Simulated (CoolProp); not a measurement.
A simple Rankine cycle with diethyl ether: condensing at 317.15 K, boiler at 0.473 MPa, turbine inlet 374.5 K, turbine efficiency 0.6, pump efficiency 0.6, no recuperator. Each further row changes one setting.

Values from CoolProp's reference Helmholtz-energy equation of state, Thol 2014.

| case | thermal efficiency (%) | net work (kJ/kg) | heat in (kJ/kg) | turbine exit temperature (K) | volume ratio over the turbine |
|---|---|---|---|---|---|
| as stated | 6.0 | 26.5 | 443 | ? | ? |
| turbine inlet 394.5 K | 5.9 | 28.4 | 484 | 374.3 | 3.39 |
| condensing temperature 309.15 K | 7.0 | 32.4 | 462 | 349.6 | ? |
| boiler pressure 0.331 MPa | ? | 19.4 | ? | 360.5 | 2.36 |
| turbine efficiency 0.5 | ? | ? | 443 | 356.0 | ? |

What belongs in the gaps?


- as stated, turbine exit temperature (K): 353.6
- as stated, volume ratio over the turbine: 3.43
- condensing temperature 309.15 K, volume ratio over the turbine: 4.49
- boiler pressure 0.331 MPa, thermal efficiency (%): 4.3
- boiler pressure 0.331 MPa, heat in (kJ/kg): 449
- turbine efficiency 0.5, thermal efficiency (%): 5.0
- turbine efficiency 0.5, net work (kJ/kg): 21.9
- turbine efficiency 0.5, volume ratio over the turbine: 3.46
